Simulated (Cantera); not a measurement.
A perfectly stirred reactor is fed with C₂H₄ : O₂ : N₂ = 0.73 : 2.73 : 10.3 (molar parts), at 1350 Torr; it is adiabatic with a 600 K inlet, and is followed from long to short residence time, starting on the burning branch (τ in s: 0.34, 0.12, 0.039, 0.013, 0.0046, 0.0016, 0.00053, 0.00018, 6.2e-05).

Detailed kinetics in Cantera: GRI-Mech 3.0 (53 species, 325 reactions). GRI-Mech 3.0 was tuned for natural gas; its chemistry of ethylene as a main component is partial and can be far from experiment.

x: mole fraction; the columns are a selection and need not sum to one.

```
τ (s)    T (K)   x C₂H₄    x O₂     x OH    x NO₂    x CH₂    x CH₄   x H₂O
-------  -----  -------  ------  -------  -------  -------  -------  ------
0.34      2347  1.61e-7  0.0378  0.00498  3.73e-6  6.85e-9  4.05e-9   0.102
0.12      2347  4.44e-7  0.0384  0.00508  3.12e-6  1.92e-8  1.10e-8   0.102
0.039     2345  1.29e-6  0.0394  0.00532  2.12e-6  5.74e-8  3.10e-8   0.101
0.013     2334  3.44e-6  0.0407  0.00580  1.20e-6  1.61e-7  7.70e-8   0.101
0.0046    2304  7.91e-6  0.0423  0.00667  6.02e-7  3.94e-7  1.56e-7  0.0994
0.0016    2247        …  0.0446        …        …        …        …  0.0970
0.00053   2161  3.71e-5  0.0477  0.00913  9.48e-8  1.88e-6  6.02e-7  0.0934
0.00018   2057  8.67e-5  0.0515  0.00972  4.08e-8  3.91e-6  1.62e-6  0.0894
6.2e-5    1940        …       …  0.00932        …        …        …  0.0857
```

### Question
What belongs in the gaps?

### Answer

- 0.0016, x C₂H₄: 1.69e-5
- 0.0016, x OH: 0.00791
- 0.0016, x NO₂: 2.54e-7
- 0.0016, x CH₂: 8.80e-7
- 0.0016, x CH₄: 2.89e-7
- 6.2e-5, x C₂H₄: 0.000235
- 6.2e-5, x O₂: 0.0573
- 6.2e-5, x NO₂: 1.98e-8
- 6.2e-5, x CH₂: 8.64e-6
- 6.2e-5, x CH₄: 6.15e-6
